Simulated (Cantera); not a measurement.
Stirred combustor or abatement burner

A perfectly stirred reactor is fed with 3.91 % C₂H₄, 20.2 % O₂, 75.9 % N₂, at 0.987 atm; it is adiabatic with a 700 K inlet, and is followed from long to short residence time, starting on the burning branch (τ in s: 0.043, 0.019, 0.0081, 0.0035, 0.0015, 0.00066, 0.00028, 0.00012, 5.3e-05, 2.3e-05).

Model: GRI-Mech 3.0 (53 species, 325 reactions), integrated in Cantera. GRI-Mech 3.0 was tuned for natural gas; its chemistry of ethylene as a main component is partial and can be far from experiment.

```csv
τ (s),T (K),x C₂H₄,x O₂,x C₂H₂,x CH₂,x N₂O,x O
0.043,2064,3.48e-6,0.0844,1.40e-6,4.16e-8,4.79e-7,0.000773
0.019,2051,5.93e-6,0.0845,1.94e-6,8.45e-8,5.37e-7,0.00118
0.0081,2029,9.97e-6,0.0848,2.58e-6,1.71e-7,5.50e-7,0.00188
0.0035,1996,1.66e-5,0.0853,3.41e-6,3.34e-7,5.11e-7,0.00293
0.0015,1951,2.85e-5,0.0861,4.69e-6,6.46e-7,4.46e-7,0.00439
0.00066,1894,5.07e-5,0.0873,6.84e-6,1.21e-6,3.83e-7,0.00609
0.00028,1823,0.000101,0.0896,1.13e-5,2.36e-6,3.23e-7,0.00776
0.00012,1739,0.000234,0.0940,2.23e-5,4.82e-6,2.66e-7,0.00839
5.3e-5,1637,0.000719,0.103,6.32e-5,1.09e-5,1.82e-7,0.00640
2.3e-5,700,0.0391,0.202,<1e-12,<1e-12,<1e-12,<1e-12
```
x: mole fraction; the columns are a selection and need not sum to one.
